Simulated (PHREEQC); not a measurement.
PHREEQC input (ion-association model, wateq4f.dat):

```
SOLUTION 1
  temp 25
  units mol/kgw
  pH 7 charge
  B 0.00056
  Na 0.00028
END
```

Output (species under 1e-12 mol/kgw left out):

```
Initial solution 1.

-----------------------------Solution composition------------------------------

	Elements           Molality       Moles

	B                 5.600e-04   5.600e-04
	Na                2.800e-04   2.800e-04

----------------------------Description of solution----------------------------

                                       pH  =   9.183      Charge balance
                                       pe  =   4.000
                        Activity of water  =   1.000
                 Ionic strength (mol/kgw)  =   2.800e-04
                       Mass of water (kg)  =   1.000e+00
                 Total alkalinity (eq/kg)  =   2.800e-04
                       Temperature (°C)  =  25.00
                  Electrical balance (eq)  =  -4.743e-19
 Percent error, 100*(Cat-|An|)/(Cat+|An|)  =  -0.00
                               Iterations  =   7
                                  Total H  = 1.110139e+02
                                  Total O  = 5.550791e+01

----------------------------Distribution of species----------------------------

                                               Log       Log       Log    mole V
   Species          Molality    Activity  Molality  Activity     Gamma  cm³/mol

   OH-             1.556e-05   1.526e-05    -4.808    -4.816    -0.008     (0)
   H+              6.682e-10   6.558e-10    -9.175    -9.183    -0.008      0.00
   H2O             5.551e+01   1.000e+00     1.744    -0.000     0.000     18.07
B             5.600e-04
   H3BO3           2.956e-04   2.956e-04    -3.529    -3.529     0.000     (0)
   H2BO3-          2.644e-04   2.594e-04    -3.578    -3.586    -0.008     (0)
Na            2.800e-04
   Na+             2.800e-04   2.747e-04    -3.553    -3.561    -0.008     (0)

------------------------------Saturation indices-------------------------------

  Phase               SI** log IAP   log K(298 K,   1 atm)

  H2(g)           -26.37    -29.52   -3.15  H2
  H2O(g)           -1.51     -0.00    1.51  H2O
  O2(g)           -30.45    -33.35   -2.89  O2

**For a gas, SI = log10(fugacity). Fugacity = pressure * phi / 1 atm.
  For ideal gases, phi = 1.
```

This is a speciation only: nothing precipitates in the calculation. Species that the database lacks are ignored. Rows of some solids may be left out of the saturation table. The pe isn't typed and stays at its default of 4, so the indices of metals, sulfur and redox gases mean little.
